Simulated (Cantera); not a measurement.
Input (Python, Cantera) and output of one run.

```python
import numpy as np
import cantera as ct

gas_names = """
    CL2 H2 HCL
""".split()
cond_names = """
    TiCL4(L) TiCL2(s) TiCL3(s)
""".split()


# ... load() reads the species with a 1 bar reference pressure and builds the phases ...
species = {s.name: s for s in load("nasa_gas.yaml", gas_names) + load("nasa_condensed.yaml", cond_names)}
# Each term lists the table entries of one substance; the one whose range holds T is used.
reactions = {
    'TiCl4 = Cl2(g) + TiCl2':
        [(-1, ['TiCL4(L)']), (1, ['CL2']), (1, ['TiCL2(s)'])],
    '2 TiCl3 + H2(g) = 2 HCl(g) + 2 TiCl2':
        [(-2, ['TiCL3(s)']), (-1, ['H2']), (2, ['HCL']), (2, ['TiCL2(s)'])],
}


def pick(names, T):
    return next(species[n] for n in names if species[n].thermo.min_temp <= T <= species[n].thermo.max_temp)


results = []
for label, terms in reactions.items():
    print(label)
    print("     T/K   dH/kJ  dS/(J/K)   dG/kJ   log10 K")
    for T in [300, 425, 435, 445, 455, 465, 475, 485, 495, 505, 515, 525]:
        used = [(nu, pick(names, T)) for nu, names in terms]
        dH = sum(nu * s.thermo.h(T) for nu, s in used) / 1e6
        dS = sum(nu * s.thermo.s(T) for nu, s in used) / 1e3
        dG = dH - T * dS / 1e3
        logK = -dG * 1e6 / (ct.gas_constant * T * np.log(10))
        results.append((label, T, dH, dS, dG, logK, [s.name for _, s in used]))
        print(f"{T:8g} {dH:8.1f} {dS:8.1f} {dG:8.1f} {logK:8.2f}")
```

It prints:

```
TiCl4 = Cl2(g) + TiCl2
     T/K   dH/kJ  dS/(J/K)   dG/kJ   log10 K
     300    288.6     57.7    271.3   -47.24
     425    283.8     44.2    265.0   -32.57
     435    283.4     43.3    264.6   -31.77
     445    283.0     42.5    264.1   -31.00
     455    282.7     41.7    263.7   -30.27
     465    282.3     41.0    263.3   -29.58
     475    282.0     40.2    262.9   -28.91
     485    281.6     39.5    262.5   -28.27
     495    281.3     38.8    262.1   -27.66
     505    280.9     38.1    261.7   -27.07
     515    280.6     37.4    261.3   -26.51
     525    280.2     36.7    261.0   -25.96
2 TiCl3 + H2(g) = 2 HCl(g) + 2 TiCl2
     T/K   dH/kJ  dS/(J/K)   dG/kJ   log10 K
     300    227.9    138.1    186.4   -32.46
     425    225.0    130.0    169.7   -20.86
     435    224.8    129.6    168.4   -20.22
     445    224.6    129.1    167.1   -19.62
     455    224.4    128.6    165.8   -19.04
     465    224.2    128.2    164.6   -18.48
     475    224.0    127.8    163.3   -17.96
     485    223.8    127.4    162.0   -17.45
     495    223.6    127.0    160.7   -16.96
     505    223.4    126.6    159.5   -16.49
     515    223.2    126.2    158.2   -16.05
     525    223.0    125.8    156.9   -15.61
```

Source: NASA polynomial tables (part measured, part estimated), evaluated in Cantera. Condensed species are held in their standard states even where they would react or evaporate.
